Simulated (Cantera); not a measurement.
**Reactions in the system Cr-H-N**

Cantera with NASA thermochemical tables; ideal gases at 1 bar, condensed phases pure. Values are per mole of reaction as written; species without (g) are pure solids or liquids, kept so even where they would boil at 1 bar.

NH3(g) + Cr = CrN + 3 H(g)

| T (K) | ΔH° (kJ) | ΔS° (J/K) | ΔG° (kJ) | log10 K |
|---|---|---|---|---|
| 300 | 582.7 | 165.3 | 533.1 | -92.83 |
| 1575 | 620.4 | 223.6 | 268.2 | -8.89 |
| 1625 | 620.8 | 223.9 | 257.0 | -8.26 |
| 1675 | 621.2 | 224.1 | 245.8 | -7.66 |
| 1725 | 621.5 | 224.3 | 234.6 | -7.10 |
| 1775 | 621.7 | 224.4 | 223.3 | -6.57 |
| 1825 | 621.9 | 224.5 | 212.1 | -6.07 |
